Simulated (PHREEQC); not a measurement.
## Arsenic or selenium liquor

Make-up at 25 °C: 0.083 mol Na2SeO4, 0.0067 mol HCl and 0.00027 mol FeCl3 per kg of water. Closed to the air; pH follows from the charge balance.

The numbers come from PHREEQC with the ion-association model, wateq4f.dat.

Q: Give the saturation index SI = log(IAP/K) of Goethite (FeOOH), Halite (NaCl), before anything precipitates. Which could form?

A: Goethite +3.94; Halite -4.78. Supersaturated: Goethite. (pH 2.60.)
